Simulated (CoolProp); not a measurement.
The fluid at 293.15 K and 0.275 MPa (gas) is heated at constant pressure to 405.8 K. The same conditions are run with several fluids, on thermodynamics alone (safety and materials aside).

Model: reference Helmholtz-energy equation of state of each fluid (normal hydrogen: Leachman 2009; C2F6 (R116): Lemmon 2006; cyclopropane: Polt 1992; CH2F2 (R32): Tillner-Roth 1997; CF3OCH3 (HFE-143m): Akasaka 2012), in CoolProp. The equations of Platzer and Polt are older, rougher fits.

Problem. Rank normal hydrogen, C2F6 (R116), cyclopropane, CH2F2 (R32), CF3OCH3 (HFE-143m) by heat (kJ/kg), highest first.

Solution. normal hydrogen (1620), cyclopropane (183), CF3OCH3 (HFE-143m) (117), CH2F2 (R32) (106), C2F6 (R116) (96.0)

| fluid | final density (kg/m³) |
|---|---|
| normal hydrogen | 0.164 |
| C2F6 (R116) | 11.4 |
| cyclopropane | 3.49 |
| CH2F2 (R32) | 4.29 |
| CF3OCH3 (HFE-143m) | 8.34 |
